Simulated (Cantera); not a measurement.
A closed system holds: 1 mol CHF3, 0.14 mol H2, equilibrated at 1925 K and 10.0 mbar.

These are equilibrium values from Cantera (NASA tables, ideal gas, pure condensed phases), not measurements of a reactor. Candidate condensed phases: C, C6H6, C7H8, C8H18; 95 gas species. Gases not in the tables: C2F6 and larger saturated fluorocarbons. The numbers say what is thermodynamically allowed, not how fast it happens.

Base state: HF 0.731, CF4 0.227, CF2 0.0279, F 0.0117, CF3 0.00178, CF 3.70e-5 (mole fractions); condensed: C(graphite).

Q: What changes in the equilibrium state with this change: CHF3 replaced by CH2F2?

A: 
| species | before | after |
|---|---|---|
| HF | 0.731 | 0.933 |
| H2 | 3.18e-8 | 0.0641 |
| H | 1.71e-6 | 0.00242 |
| CF4 | 0.227 | <1e-9 |
| CF2 | 0.0279 | 2.26e-8 |
| F | 0.0117 | 1.06e-5 |
| CF3 | 0.00178 | <1e-9 |
| C2H2 (acetylene) | <1e-9 | 2.94e-5 |
| CF | 3.70e-5 | 3.33e-8 |
| C(graphite), mol | 0.550 | 1.000 |

Q: What changes in the equilibrium state with this change: pressure from 10.0 mbar to 24.0 mbar?

A: 
```
species            before    after
----------------  -------  -------
HF                  0.731    0.738
CF4                 0.227    0.236
CF2                0.0279   0.0183
F                  0.0117  0.00614
CF                3.70e-5  1.94e-5
CF3               0.00178  0.00147
C(graphite), mol    0.550    0.556
```

Q: What changes in the equilibrium state with this change: CHF3 replaced by CF4?

A: 
```
species            before    after
----------------  -------  -------
CF4                 0.227    0.708
HF                  0.731    0.223
CF2                0.0279   0.0492
F                  0.0117   0.0156
CF3               0.00178  0.00418
CF                3.70e-5  4.92e-5
C(graphite), mol    0.550   0.0426
```
